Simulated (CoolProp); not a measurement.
Computed with CoolProp (reference Helmholtz-energy equation of state, Akasaka 2012).

Question: For CF3OCH3 (HFE-143m), give the phase and the density (kg/m³), cv (kJ/(kg K)), speed of sound (m/s), expansivity (1/kK) at 297.8 K and 7.2 MPa; 310.2 K and 7.2 MPa.

Answer: 
- 297.8 K and 7.2 MPa: liquid; density 1130, cv 0.983, speed of sound 568, expansivity 2.55
- 310.2 K and 7.2 MPa: liquid; density 1090, cv 0.999, speed of sound 522, expansivity 2.78
